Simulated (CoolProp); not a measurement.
The fluid at 298.15 K and 20.3 MPa (liquid) is heated at constant pressure to 367.9 K. The same conditions are run with several fluids, on thermodynamics alone (safety and materials aside).

Computed with CoolProp (reference Helmholtz-energy equation of state of each fluid (1-butene: Lemmon 2005; R123: Younglove 1994; R410A: Lemmon 2003; sulfur hexafluoride: Guder 2009; R114: Platzer 1990)). The equations of Platzer and Polt are older, rougher fits. Blends and air are pseudo-pure fits.

```csv
fluid,heat (kJ/kg),final phase,final density (kg/m³)
1-butene,[?],liquid,[?]
R123,71.1,liquid,1360
R410A,[?],supercritical,[?]
sulfur hexafluoride,69.8,supercritical,1290
R114,68.5,liquid,1360
```

### Question
What belongs in the gaps?

### Answer

- 1-butene, heat (kJ/kg): 163
- 1-butene, final density (kg/m³): 547
- R410A, heat (kJ/kg): 107
- R410A, final density (kg/m³): 920
